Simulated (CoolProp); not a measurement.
A single-stage vapour-compression cycle with the fluid: evaporating at 231.15 K (dew point), condensing at 265.15 K (bubble point), superheat 2 K, subcooling 0 K, compressor efficiency 0.85, no pressure losses. The same conditions are run with several fluids, on thermodynamics alone (safety and materials aside).

The numbers come from the reference Helmholtz-energy equation of state of each fluid (propylene: Lemmon 2013; R1123: Akasaka 2020; n-perfluorobutane: Gao 2022; CH2F2 (R32): Tillner-Roth 1997; cis-2-butene: Lemmon 2005; R143a: Lemmon and Jacobsen 2000) in CoolProp.

| fluid | cooling COP | pressure ratio | discharge temperature (K) | refrigerating effect (kJ/kg) | volumetric capacity (kJ/m³) |
|---|---|---|---|---|---|
| propylene | 5.05 | 3.51 | (withheld) | 357 | 1050 |
| R1123 | (withheld) | (withheld) | 285.5 | (withheld) | 1870 |
| n-perfluorobutane | 4.59 | 5.54 | 265.1 | (withheld) | 133 |
| CH2F2 (R32) | 4.94 | 3.86 | 317.6 | 317 | 1460 |
| cis-2-butene | 5.20 | 5.39 | (withheld) | 388 | 133 |
| R143a | (withheld) | 3.71 | 282.0 | 177 | 1050 |

Problem. Some entries are withheld; supply them.

Solution. 
- propylene, discharge temperature (K): 289.1
- R1123, cooling COP: 4.87
- R1123, pressure ratio: 3.43
- R1123, refrigerating effect (kJ/kg): 166
- n-perfluorobutane, refrigerating effect (kJ/kg): 75.1
- cis-2-butene, discharge temperature (K): 291.6
- R143a, cooling COP: 4.96

The compression ends wet for: n-perfluorobutane.
